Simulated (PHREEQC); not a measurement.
**Acid mine or pickling water: speciation**

A made-up water analysis in mg/L, 6.9 °C, pH 3.91, pe 12.8: Na 278; K 214; Ca 504; Mg 399; Cl 968; S(6) as SO4 2500; Sr 157; Li 0.261.

Valence states are taken as typed.

All values are PHREEQC results (ion-association model, phreeqc.dat), not measurements.

**Question.** Give the saturation index SI = log(IAP/K) of Halite (NaCl), Sylvite (KCl), Gypsum (CaSO4:2H2O), Celestite (SrSO4), before anything precipitates. Which could form?

**Answer.** Halite -5.26; Sylvite -4.87; Gypsum -0.03; Celestite +1.09. Supersaturated: Celestite. (pH 3.91.)

Away from 25 °C the constants follow the database's enthalpies or fits; those with neither stay at their 25 °C values.

A positive SI says that a solid can form, not how fast.
